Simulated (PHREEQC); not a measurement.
Predominance of Mn at 25 °C: total Mn 0.0002 mol/kgw, Cl 0.012, in an inert sodium salt; pH is set by adding NaOH or an inert acid, and the ionic strength runs from 0.038 to 0.18 mol/kgw over the map. No CO2 enters from the air. The second axis is pe, inside the stability field of water, with full redox equilibrium. The run lets Pyrochroite, Pyrolusite, Manganite, Hausmannite, Bixbyite precipitate or redissolve, and no other solid.  Each point names the form that holds most of the Mn.

All values are PHREEQC results (ion-association model, wateq4f.dat), not measurements.

At pe = 11, how does the predominant form change with pH (grid from 1 to 9, step 1)?

Mn+2 at pH 1 to 5; Pyrolusite (solid) at pH 6 to 9.

At pe = 10, how does the predominant form change with pH (grid from 1 to 10, step 1)?

Mn+2 at pH 1 to 6; Pyrolusite (solid) at pH 7 to 10.

Phases and species missing from the database can't appear, and slow reactions may keep a real system off this map.  Bromine and chlorine redox is not in the database.
